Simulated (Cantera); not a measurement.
A closed system holds: 1 mol Si, 0.43 mol CO₂, 1.7 mol N₂, at 2075 K and 13.3 mbar.

These are equilibrium values from Cantera (NASA tables, ideal gas, pure condensed phases), not measurements of a reactor. Candidate condensed phases: C, Si, SiC, SiO₂, Si₂N₂O, Si₃N₄; 34 gas species. Mutual solubility and eutectic melting of coexisting phases are not modelled. The tables' values for SiN are old estimates; treat these amounts as uncertain. Kinetics and transport are ignored.

Base state: N₂ 0.658, SiO 0.227, CO 0.106, Si 0.00764, Si₂C 0.000284, Si₂N 0.000192, SiN 0.000157, Si₂ 9.42e-5 (mole fractions); condensed: Si(l) + SiC(s).

Question: What changes in the equilibrium state with this change: temperature from 2075 K to 1175 K?

Answer: 
| species | before | after |
|---|---|---|
| N₂ | 0.658 | 0.847 |
| CO | 0.106 | 0.153 |
| SiO | 0.227 | 1.03e-8 |
| Si | 0.00764 | <1e-9 |
| Si₂C | 0.000284 | <1e-9 |
| Si₂N | 0.000192 | <1e-9 |
| SiN | 0.000157 | <1e-9 |
| Si(l), mol | 0.234 | 0 |
| SiC(s), mol | 0.156 | 0 |
| C(graphite), mol | 0 | 0.205 |
| SiO₂(β-quartz), mol | 0 | 0.0902 |
| Si₂N₂O(s), mol | 0 | 0.455 |
N₂ is the only nitrogen source here; it is nearly inert below about 1500 K, so the nitride shown seldom forms there in practice. The tables hold silica as quartz up to 1696 K and as liquid above; real silica turns to tridymite and cristobalite and melts near 1996 K.

Question: What changes in the equilibrium state with this change: Si replaced by Si₃N₄?

Answer: 
| species | before | after |
|---|---|---|
| N₂ | 0.658 | 0.805 |
| SiO | 0.227 | 0.128 |
| CO | 0.106 | 0.0595 |
| SiN | 0.000157 | 0.000173 |
| Si₂N | 0.000192 | 0.000213 |
| Si₃ | 1.95e-5 | 1.95e-5 |
| Si | 0.00764 | 0.00764 |
| Si(l), mol | 0.234 | 2.22 |
| SiC(s), mol | 0.156 | 0.155 |

Question: What changes in the equilibrium state with this change: Si replaced by SiC?

Answer: 
```tsv
species	before	after
N₂	0.658	0.662
CO	0.106	0.253
SiO	0.227	0.0821
Si	0.00764	0.00297
Si₃	1.95e-5	1.15e-6
Si₂	9.42e-5	1.43e-5
Si(l), mol	0.234	0
SiC(s), mol	0.156	0.781
```
